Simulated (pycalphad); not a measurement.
Source of the numbers: pycalphad with the COST 507 light-alloy database (1999); pressure 1 atm. The database dates from 1999; later assessments differ in places, in temperatures and in the compounds included.

# Al-8.226Si-1.843C (wt.%): equilibrium cooling sequence

```csv
T (K),phases above,phases below
1489.0,AL4C3 + liquid,AL4C3 + AL8SIC7 + liquid
1454.7,AL4C3 + AL8SIC7 + liquid,AL8SIC7 + liquid
881.5,AL8SIC7 + liquid,AL8SIC7 + fcc + liquid
877.7,AL8SIC7 + fcc + liquid,AL4SIC4 + fcc + liquid
850.1,AL4SIC4 + fcc + liquid,AL4SIC4 + diamond (Si) + fcc
698 ± 1,AL4SIC4 + diamond (Si) + fcc,AL8SIC7 + diamond (Si) + fcc
```

Changes were sought between steps of 75 K, so a narrower field can be missed. At the top of the range, 1850 K, the alloy is not yet fully liquid: it holds liquid + AL4C3.

Database names, with the compositions (at.%) that they take in these runs: AL4C3: Al 57 C 43; AL8SIC7: Al 50 C 44 Si 6; AL4SIC4: Al 44 C 44 Si 11.
